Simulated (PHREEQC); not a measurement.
Part of a PHREEQC output (ion-association model, wateq4f.dat) (species under 1e-09 mol/kgw left out):

```
Initial solution 1.

-----------------------------Solution composition------------------------------

	Elements           Molality       Moles

	F                 4.700e-05   4.700e-05
	K                 2.400e-01   2.400e-01
	Li                4.700e-05   4.700e-05
	Na                1.960e-01   1.960e-01
	S(-2)             9.800e-02   9.800e-02
	S(6)              2.400e-01   2.400e-01

----------------------------Description of solution----------------------------

                                       pH  =   2.100      Charge balance
                                       pe  =   4.000
                        Activity of water  =   0.988
                 Ionic strength (mol/kgw)  =   5.263e-01
                       Mass of water (kg)  =   1.000e+00
                 Total alkalinity (eq/kg)  =  -4.400e-02
                       Temperature (°C)  =  25.00
                  Electrical balance (eq)  =  -4.774e-15
 Percent error, 100*(Cat-|An|)/(Cat+|An|)  =  -0.00
                               Iterations  =   9
                                  Total H  = 1.112524e+02
                                  Total O  = 5.646622e+01

---------------------------------Redox couples---------------------------------

	Redox couple             pe  Eh (volts)

	S(-2)/S(6)           2.3851      0.1411

----------------------------Distribution of species----------------------------

                                               Log       Log       Log    mole V
   Species          Molality    Activity  Molality  Activity     Gamma  cm³/mol

   H+              1.041e-02   7.942e-03    -1.982    -2.100    -0.118      0.00
   H2O             5.551e+01   9.877e-01     1.744    -0.005     0.000     18.07
F             4.700e-05
   HF              4.062e-05   4.586e-05    -4.391    -4.339     0.053     (0)
   F-              6.126e-06   3.850e-06    -5.213    -5.415    -0.202     (0)
   NaF             2.372e-07   2.677e-07    -6.625    -6.572     0.053     (0)
   H2F2            4.855e-09   5.480e-09    -8.314    -8.261     0.053     (0)
   HF2-            1.078e-09   6.774e-10    -8.967    -9.169    -0.202     (0)
K             2.400e-01
   K+              2.020e-01   1.293e-01    -0.695    -0.888    -0.194     (0)
   KSO4-           3.798e-02   2.616e-02    -1.420    -1.582    -0.162     (0)
Li            4.700e-05
   Li+             4.157e-05   2.928e-05    -4.381    -4.533    -0.152     (0)
   LiSO4-          5.429e-06   3.681e-06    -5.265    -5.434    -0.169     (0)
Na            1.960e-01
   Na+             1.707e-01   1.208e-01    -0.768    -0.918    -0.150     (0)
   NaSO4-          2.532e-02   1.744e-02    -1.597    -1.758    -0.162     (0)
   NaF             2.372e-07   2.677e-07    -6.625    -6.572     0.053     (0)
S(-2)         9.800e-02
   H2S             9.800e-02   1.106e-01    -1.009    -0.956     0.053     (0)
   HS-             2.535e-06   1.593e-06    -5.596    -5.798    -0.202     (0)
S(6)          2.400e-01
   SO4-2           1.432e-01   2.880e-02    -0.844    -1.541    -0.696     (0)
   KSO4-           3.798e-02   2.616e-02    -1.420    -1.582    -0.162     (0)
   HSO4-           3.355e-02   2.224e-02    -1.474    -1.653    -0.179     (0)
   NaSO4-          2.532e-02   1.744e-02    -1.597    -1.758    -0.162     (0)
   LiSO4-          5.429e-06   3.681e-06    -5.265    -5.434    -0.169     (0)

------------------------------Saturation indices-------------------------------

  Phase               SI** log IAP   log K(298 K,   1 atm)

  H2(g)           -12.20    -15.35   -3.15  H2
  H2O(g)           -1.52     -0.01    1.51  H2O
  H2S(g)            0.04     -0.96   -1.00  H2S
  Mirabilite       -2.32     -3.43   -1.11  Na2SO4:10H2O
  O2(g)           -58.80    -61.69   -2.89  O2
  Sulfur            6.41     -8.62  -15.03  S
  Thenardite       -3.20     -3.38   -0.18  Na2SO4

**For a gas, SI = log10(fugacity). Fugacity = pressure * phi / 1 atm.
  For ideal gases, phi = 1.
```

Q: What share of the F does its main species hold, and what mean charge does dissolved F carry?

A: HF holds 86 % of the F; over all its species the charge per F is -0.13.

Precipitation was switched off in this run. Complexes and solids missing from the database can't appear. The polysulfide entries of wateq4f.dat were taken out for this run. Rows of some solids may be left out of the saturation table. The pe isn't typed and stays at its default of 4, so the indices of metals, sulfur and redox gases mean little.
